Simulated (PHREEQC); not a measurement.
PHREEQC input (ion-association model, wateq4f.dat):

```
SOLUTION_SPECIES
  PO4-3 + 3H+ = H3PO4  # constants of phreeqc.dat
    -log_k 21.721
    -delta_h -10.1 kJ
SOLUTION 1
  temp 20
  units mmol/kgw
  pH 7 charge
  P 13
  K 13
  Si 0.0028
  C(4) 1 CO2(g) 0
END
```

Output (species under 1e-08 mol/kgw left out):

```
Initial solution 1.

-----------------------------Solution composition------------------------------

	Elements           Molality       Moles

	C(4)              3.928e-02   3.928e-02  Equilibrium with CO2(g)
	K                 1.300e-02   1.300e-02
	P                 1.300e-02   1.300e-02
	Si                2.800e-06   2.800e-06

----------------------------Description of solution----------------------------

                                       pH  =   4.073      Charge balance
                                       pe  =   4.000
                        Activity of water  =   0.999
                 Ionic strength (mol/kgw)  =   1.311e-02
                       Mass of water (kg)  =   1.000e+00
                 Total alkalinity (eq/kg)  =   1.419e-18
                       Total CO2 (mol/kg)  =   3.928e-02
                       Temperature (°C)  =  20.00
                  Electrical balance (eq)  =  -7.531e-17
 Percent error, 100*(Cat-|An|)/(Cat+|An|)  =  -0.00
                               Iterations  =  10
                                  Total H  = 1.110389e+02
                                  Total O  = 5.563701e+01

----------------------------Distribution of species----------------------------

                                               Log       Log       Log    mole V
   Species          Molality    Activity  Molality  Activity     Gamma  cm³/mol

   H+              9.341e-05   8.455e-05    -4.030    -4.073    -0.043      0.00
   H2O             5.551e+01   9.989e-01     1.744    -0.000     0.000     18.05
C(4)          3.928e-02
   CO2             3.907e-02   3.919e-02    -1.408    -1.407     0.001     (0)
   HCO3-           2.147e-04   1.922e-04    -3.668    -3.716    -0.048     (0)
K             1.300e-02
   K+              1.300e-02   1.156e-02    -1.886    -1.937    -0.051     (0)
   KHPO4-          2.068e-07   1.851e-07    -6.685    -6.733    -0.048     (0)
P             1.300e-02
   H2PO4-          1.285e-02   1.150e-02    -1.891    -1.939    -0.048     (0)
   H3PO4           1.344e-04   1.348e-04    -3.872    -3.870     0.001     (0)
   HPO4-2          1.286e-05   8.211e-06    -4.891    -5.086    -0.195     (0)
   KHPO4-          2.068e-07   1.851e-07    -6.685    -6.733    -0.048     (0)
Si            2.800e-06
   H4SiO4          2.800e-06   2.808e-06    -5.553    -5.552     0.001     (0)

------------------------------Saturation indices-------------------------------

  Phase               SI** log IAP   log K(293 K,   1 atm)

  Chalcedony       -1.94     -5.55   -3.61  SiO2
  CO2(g)            0.00     -1.41   -1.41  CO2
  Cristobalite     -1.89     -5.55   -3.66  SiO2
  H2(g)           -16.15    -19.27   -3.13  H2
  H2O(g)           -1.64     -0.00    1.64  H2O
  O2(g)           -52.62    -55.47   -2.85  O2
  Quartz           -1.50     -5.55   -4.06  SiO2
  Silicagel        -2.48     -5.55   -3.07  SiO2
  SiO2(a)          -2.80     -5.55   -2.75  SiO2

**For a gas, SI = log10(fugacity). Fugacity = pressure * phi / 1 atm.
  For ideal gases, phi = 1.
```

No solid was allowed to form. H3PO4, which wateq4f.dat lacks, is added to it with the constant of phreeqc.dat. Rows of some solids may be left out of the saturation table. The pe isn't typed and stays at its default of 4, so the indices of metals, sulfur and redox gases mean little.
